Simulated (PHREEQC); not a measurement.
PHREEQC input (ion-association model, phreeqc.dat):

```
SOLUTION 1
  temp 88
  units mol/kgw
  pH 7 charge
  F 0.080428
  N(-3) 6.4e-05
  Si 0.0132
END
```

Output:

```
Initial solution 1.

-----------------------------Solution composition------------------------------

	Elements           Molality       Moles

	F                 8.043e-02   8.043e-02
	N(-3)             6.400e-05   6.400e-05
	Si                1.320e-02   1.320e-02

----------------------------Description of solution----------------------------

                                       pH  =   1.808      Charge balance
                                       pe  =   4.000
    Specific Conductance (µS/cm,  88°C)  = 15482
                        Density (g/cm³)  =   0.96790
                               Volume (L)  =   1.03548
                        Activity of water  =   0.999
                 Ionic strength (mol/kgw)  =   2.688e-02
                       Mass of water (kg)  =   1.000e+00
                 Total alkalinity (eq/kg)  =  -8.036e-02
                       Temperature (°C)  =  88.00
                  Electrical balance (eq)  =  -1.506e-12
 Percent error, 100*(Cat-|An|)/(Cat+|An|)  =  -0.00
                               Iterations  =  11
                                  Total H  = 1.110754e+02
                                  Total O  = 5.552378e+01

----------------------------Distribution of species----------------------------

                                               Log       Log       Log    mole V
   Species          Molality    Activity  Molality  Activity     Gamma  cm³/mol

   H+              1.800e-02   1.555e-02    -1.745    -1.808    -0.064      0.00
   OH-             2.803e-11   2.332e-11   -10.552   -10.632    -0.080     -4.83
   H2O             5.551e+01   9.990e-01     1.744    -0.000     0.000     18.64
F             8.043e-02
   HF              2.708e-02   2.725e-02    -1.567    -1.565     0.003     14.00
   SiF6-2          8.810e-03   4.429e-03    -2.055    -2.354    -0.299     42.23
   F-              3.998e-04   3.326e-04    -3.398    -3.478    -0.080     -2.93
   HF2-            4.515e-05   3.779e-05    -4.345    -4.423    -0.077     22.25
H(0)          2.027e-15
   H2              1.014e-15   1.020e-15   -14.994   -14.991     0.003     28.57
N(-3)         6.400e-05
   NH4+            6.400e-05   5.277e-05    -4.194    -4.278    -0.084     17.85
   NH3             7.341e-11   7.386e-11   -10.134   -10.132     0.003     24.05
O(0)          0.000e+00
   O2              0.000e+00   0.000e+00   -45.616   -45.613     0.003     33.47
Si            1.320e-02
   SiF6-2          8.810e-03   4.429e-03    -2.055    -2.354    -0.299     42.23
   H4SiO4          4.390e-03   4.417e-03    -2.358    -2.355     0.003     49.14
   H3SiO4-         2.269e-10   1.896e-10    -9.644    -9.722    -0.078     27.23
   H2SiO4-2        2.766e-20   1.407e-20   -19.558   -19.852    -0.294     (0)

------------------------------Saturation indices-------------------------------

  Phase               SI** log IAP   log K(361 K,   1 atm)

  Chalcedony        0.59     -2.35   -2.95  SiO2
  H2(g)           -11.87    -14.99   -3.12  H2
  H2O(g)           -0.20     -0.00    0.20  H2O
  NH3(g)          -10.88    -10.13    0.75  NH3
  O2(g)           -42.50    -45.61   -3.11  O2
  Quartz            0.86     -2.35   -3.21  SiO2
  SiO2(a)          -0.07     -2.35   -2.28  SiO2

**For a gas, SI = log10(fugacity). Fugacity = pressure * phi / 1 atm.
  For ideal gases, phi = 1.
```

This is a speciation only: nothing precipitates in the calculation. Saturation is exceeded, for instance for Quartz (slow to form), Chalcedony (slow to form); the values hold only as long as no solid forms. Species that the database lacks are ignored. Constants without temperature data keep their 25 °C values here. SiF6-2 is the database's only silicon fluoride. Rows of some solids may be left out of the saturation table. The pe isn't typed and stays at its default of 4, so the indices of metals, sulfur and redox gases mean little. The printed conductance leaves out ions that have no diffusion coefficient in the database. Solids whose constants lack an enthalpy keep their 25 °C log K in the table.
